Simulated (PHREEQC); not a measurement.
PHREEQC input (ion-association model, wateq4f.dat):

```
SOLUTION 1
  temp 25
  units mmol/kgw
  pH 7 charge
  F 32.59
  Cs 0.23
  Si 0.06
END
```

Output:

```
Initial solution 1.

-----------------------------Solution composition------------------------------

	Elements           Molality       Moles

	Cs                2.300e-04   2.300e-04
	F                 3.259e-02   3.259e-02
	Si                6.000e-05   6.000e-05

----------------------------Description of solution----------------------------

                                       pH  =   2.380      Charge balance
                                       pe  =   4.000
                        Activity of water  =   0.999
                 Ionic strength (mol/kgw)  =   4.748e-03
                       Mass of water (kg)  =   1.000e+00
                 Total alkalinity (eq/kg)  =  -3.236e-02
                       Temperature (°C)  =  25.00
                  Electrical balance (eq)  =  -1.255e-16
 Percent error, 100*(Cat-|An|)/(Cat+|An|)  =  -0.00
                               Iterations  =  10
                                  Total H  = 1.110446e+02
                                  Total O  = 5.550622e+01

----------------------------Distribution of species----------------------------

                                               Log       Log       Log    mole V
   Species          Molality    Activity  Molality  Activity     Gamma  cm³/mol

   H+              4.458e-03   4.168e-03    -2.351    -2.380    -0.029      0.00
   OH-             2.587e-12   2.400e-12   -11.587   -11.620    -0.033     (0)
   H2O             5.551e+01   9.994e-01     1.744    -0.000     0.000     18.07
Cs            2.300e-04
   Cs+             2.300e-04   2.136e-04    -3.638    -3.670    -0.032     (0)
F             3.259e-02
   HF              2.421e-02   2.424e-02    -1.616    -1.615     0.000     (0)
   F-              4.179e-03   3.878e-03    -2.379    -2.411    -0.033     (0)
   H2F2            1.530e-03   1.531e-03    -2.815    -2.815     0.000     (0)
   HF2-            3.887e-04   3.606e-04    -3.410    -3.443    -0.033     (0)
   SiF6-2          6.000e-05   4.486e-05    -4.222    -4.348    -0.126     (0)
H(0)          2.457e-16
   H2              1.229e-16   1.230e-16   -15.911   -15.910     0.000     (0)
O(0)          0.000e+00
   O2              0.000e+00   0.000e+00   -60.561   -60.560     0.000     (0)
Si            6.000e-05
   SiF6-2          6.000e-05   4.486e-05    -4.222    -4.348    -0.126     (0)
   H4SiO4          2.878e-11   2.881e-11   -10.541   -10.540     0.000     (0)
   H3SiO4-         1.098e-18   1.019e-18   -17.959   -17.992    -0.032     (0)
   H2SiO4-2        2.219e-29   1.663e-29   -28.654   -28.779    -0.125     (0)

------------------------------Saturation indices-------------------------------

  Phase               SI** log IAP   log K(298 K,   1 atm)

  Chalcedony       -6.99    -10.54   -3.55  SiO2
  Cristobalite     -6.95    -10.54   -3.59  SiO2
  H2(g)           -12.76    -15.91   -3.15  H2
  H2O(g)           -1.51     -0.00    1.51  H2O
  O2(g)           -57.67    -60.56   -2.89  O2
  Quartz           -6.56    -10.54   -3.98  SiO2
  Silicagel        -7.52    -10.54   -3.02  SiO2
  SiO2(a)          -7.83    -10.54   -2.71  SiO2

**For a gas, SI = log10(fugacity). Fugacity = pressure * phi / 1 atm.
  For ideal gases, phi = 1.
```

No solid was allowed to form. wateq4f.dat counts part of the HF as a dimer, H2F2, which phreeqc.dat doesn't know; its constant is uncertain. SiF6-2 is the database's only silicon fluoride. Rows of some solids may be left out of the saturation table. The pe isn't typed and stays at its default of 4, so the indices of metals, sulfur and redox gases mean little.
